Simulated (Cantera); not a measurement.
## Thermodynamics of titanium nitride, carbide and oxide coatings, feed Ti(NMe2)4 + H2 + N2

A closed system holds: 1 mol Ti(NMe2)4, 130 mol H2, 7.4 mol N2, at 10.0 mbar.

Cantera equilibrium calculation (NASA polynomials, part measured and part estimated; ideal gas, pure solids and liquids). Candidate condensed phases: C, C6H6, C7H8, C8H18, Ti, TiC, TiN; 93 gas species. The feed counts by its element totals alone. TiN, TiC: taken at fixed stoichiometry. Condensed phases not in the tables: solid solutions among these carbides, nitrides and lower oxides. Kinetics and transport are ignored.

From 1023 K to 1323 K the condensed part is C(graphite) + TiN(s). From 1423 K to 1923 K the condensed part is C(graphite) + TiC(s).

```tsv
T (K)	log p H2	log p N2	log p H	log p HCN	log p CH4	log p C2H2 (acetylene)	n C(graphite)	n TiN(s)	n TiC(s)
1023	-2.03	-3.23	-9.40	-7.76	-5.18	-10.71	7.90	1.00	0
1123	-2.03	-3.23	-8.38	-7.15	-5.59	-9.68	7.96	1.00	0
1223	-2.03	-3.23	-7.54	-6.65	-5.93	-8.83	7.98	1.00	0
1323	-2.03	-3.23	-6.81	-6.22	-6.22	-8.11	7.98	1.00	0
1423	-2.03	-3.21	-6.19	-5.84	-6.48	-7.49	6.97	0	1.00
1523	-2.03	-3.21	-5.65	-5.52	-6.69	-6.96	6.95	0	1.00
1623	-2.03	-3.21	-5.17	-5.25	-6.89	-6.49	6.90	0	1.00
1723	-2.03	-3.21	-4.75	-5.00	-7.06	-6.07	6.82	0	1.00
1823	-2.03	-3.21	-4.38	-4.79	-7.21	-5.71	6.68	0	1.00
1923	-2.03	-3.22	-4.04	-4.59	-7.34	-5.38	6.47	0	1.000
```
log p: log10 of the partial pressure in bar; n: condensed amount in mol.
